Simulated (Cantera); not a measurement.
**Reactions in the system H-N-Zr**

Source: NASA polynomial tables (part measured, part estimated), evaluated in Cantera. Values are per mole of reaction as written; species without (g) are pure solids or liquids, kept so even where they would boil at 1 bar. ZrN: taken at fixed stoichiometry.

Zr + NH3(g) = ZrN + 3 H(g)

```csv
T (K),ΔH° (kJ),ΔS° (J/K),ΔG° (kJ),log10 K
1323,365.0,201.6,98.3,-3.88
1373,366.3,202.5,88.2,-3.36
1423,367.5,203.4,78.1,-2.87
1473,368.7,204.2,67.9,-2.41
1523,369.9,205.0,57.7,-1.98
```
